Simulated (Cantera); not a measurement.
Feed: 1 mol CCl4, 0.35 mol H2, equilibrated at 2050 °C and 13300 Pa.

Method: chemical equilibrium by Gibbs-energy minimisation in Cantera with the NASA 1993 tables (ideal gas, pure condensed phases). Candidate condensed phases: C, C6H6, C7H8, C8H18; 91 gas species. Rates play no part.

Base state: Cl 0.803, HCl 0.178, Cl2 0.0187, H 0.000142, C2Cl2 7.18e-5, H2 2.26e-5 (mole fractions); condensed: C(graphite).

What changes in the equilibrium state with this change: temperature from 2050 °C to 977 °C?


```json
[
 {"species": "Cl2", "before": "0.0187", "after": "0.687"},
 {"species": "HCl", "before": "0.178", "after": "0.295"},
 {"species": "Cl", "before": "0.803", "after": "0.0177"},
 {"species": "H", "before": "0.000142", "after": "<1e-9"},
 {"species": "CCl4", "before": "<1e-9", "after": "5.13e-5"},
 {"species": "H2", "before": "2.26e-5", "after": "<1e-9"},
 {"species": "C2Cl2", "before": "7.18e-5", "after": "2.07e-7"},
 {"species": "C(graphite), mol", "before": "0.999", "after": "1.000"}
]
```
